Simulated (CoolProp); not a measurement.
The fluid at 293.15 K and 0.0948 MPa is compressed adiabatically to 0.495 MPa with isentropic efficiency 0.6. The same conditions are run with several fluids, on thermodynamics alone (safety and materials aside).

Computed with CoolProp (reference Helmholtz-energy equation of state of each fluid (cis-2-butene: Lemmon 2005; CF3OCH3 (HFE-143m): Akasaka 2012; isobutane: Bücker 2006; nitrogen: Span 2000)).

Problem. Rank cis-2-butene, CF3OCH3 (HFE-143m), isobutane, nitrogen by work (kJ/kg), highest first.

Solution. nitrogen (306), cis-2-butene (124), isobutane (118), CF3OCH3 (HFE-143m) (69.3)

| fluid | final temperature (K) | final density (kg/m³) |
|---|---|---|
| cis-2-butene | 376.5 | 9.54 |
| CF3OCH3 (HFE-143m) | 368.7 | 17.1 |
| isobutane | 363.2 | 10.3 |
| nitrogen | 584.6 | 2.85 |
